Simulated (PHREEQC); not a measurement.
Consider water at 25 °C with 2.1 mol MgSO4 and 0.7 mol LiCl per kg of water. Closed to the air; pH follows from the charge balance.

Equilibrium calculation in PHREEQC: Pitzer model, pitzer.dat.

### Question
Give the saturation index SI = log(IAP/K) of Hexahydrite (MgSO4:6H2O), Brucite (Mg(OH)2), Kieserite (MgSO4:H2O), before anything precipitates. Which could form?

### Answer
Hexahydrite -0.48; Brucite -5.18; Kieserite -1.57. All of them are undersaturated.

A positive SI says that a solid can form, not how fast.
